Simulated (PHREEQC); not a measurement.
A solution holds 0.0011 mol/kgw NH3 and 7.1e-07 mol/kgw H4SiO4, at 25 °C. Closed to the air; pH follows from the charge balance.

All values are PHREEQC results (ion-association model, wateq4f.dat), not measurements.

**Question.** Give the saturation index SI = log(IAP/K) of SiO2(a) (SiO2), Chalcedony (SiO2), Quartz (SiO2), before anything precipitates. Which could form?

**Answer.** SiO2(a) -3.91; Chalcedony -3.07; Quartz -2.64. All of them are undersaturated. (pH 10.11.)
